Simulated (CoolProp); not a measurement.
The fluid at 293.15 K and 1.62 MPa flows at 0.084 m/s in a round tube of 12.7 mm bore and 45 µm roughness, fully developed (64/Re and Nu = 3.66 if laminar; Colebrook and Gnielinski if turbulent). The same conditions are run with several fluids, on thermodynamics alone (safety and materials aside).

Model: reference Helmholtz-energy equation of state of each fluid (propylene: Lemmon 2013; R1234yf: Lemmon 2022; ethylbenzene: Zhou 2012; R124: de Vries 1995), in CoolProp.

```json
[
 {"fluid": "propylene", "Reynolds number": "___", "Darcy friction factor": "0.0403", "pressure drop (Pa/m)": "5.79", "heat-transfer coefficient (W/(m² K))": "279", "mass flow (kg/h)": "19.8"},
 {"fluid": "R1234yf", "Reynolds number": "___", "Darcy friction factor": "0.0378", "pressure drop (Pa/m)": "___", "heat-transfer coefficient (W/(m² K))": "255", "mass flow (kg/h)": "___"},
 {"fluid": "ethylbenzene", "Reynolds number": "___", "Darcy friction factor": "___", "pressure drop (Pa/m)": "10.9", "heat-transfer coefficient (W/(m² K))": "37.3", "mass flow (kg/h)": "33.3"},
 {"fluid": "R124", "Reynolds number": "5430", "Darcy friction factor": "0.0404", "pressure drop (Pa/m)": "15.5", "heat-transfer coefficient (W/(m² K))": "___", "mass flow (kg/h)": "52.8"}
]
```

Task: Fill in the missing entries.

Result: 
- propylene, Reynolds number: 5470
- R1234yf, Reynolds number: 7510
- R1234yf, pressure drop (Pa/m): 11.7
- R1234yf, mass flow (kg/h): 42.8
- ethylbenzene, Reynolds number: 1410
- ethylbenzene, Darcy friction factor: 0.0453
- R124, heat-transfer coefficient (W/(m² K)): 218

Transport values come from each fluid's own correlations; those of propylene, R1234yf, ethylbenzene, R124 are estimates that may be off by 10 % or more.
